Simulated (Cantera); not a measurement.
# Thermodynamics of silicon carbide growth, feed SiHCl₃ + C₂H₄ + H₂ + C₂H₂

A closed system holds: 1 mol SiHCl₃, 0.22 mol C₂H₄, 1100 mol H₂, 0.28 mol C₂H₂.

Equilibrium computed with Cantera from the NASA thermochemical tables; the gas is ideal and each condensed phase is pure. Candidate condensed phases: C, C₆H₆, C₇H₈, C₈H₁₈, Si, SiC; 109 gas species. The tables' values for SiCl₃ are old estimates. Equilibrium is a limit: real reactors are often held back by kinetics, nucleation or transport.

Task: Map the stable condensed phases over T = 1825, 1875, 1925, 1975, 2025, 2075, 2125, 2175, 2225, 2275 K and P in Pa = 100, 320, 1000, 3200, 10000, 32000, 100000.

Result: 
```
T in K \ P in Pa
            100    320   1000   3200  10000  32000 100000
   2275       A      A      A      A      A      A      B
   2225       A      A      A      A      A      B      B
   2175       A      A      A      A      A      B      B
   2125       A      A      A      A      B      B      B
   2075       A      A      A      B      B      B      B
   2025       A      A      B      B      B      B      B
   1975       A      B      B      B      B      B      B
   1925       B      B      B      B      B      B      B
   1875       B      B      B      B      B      B      B
   1825       B      B      B      B      B      B      B
```
A: gas only; B: SiC.
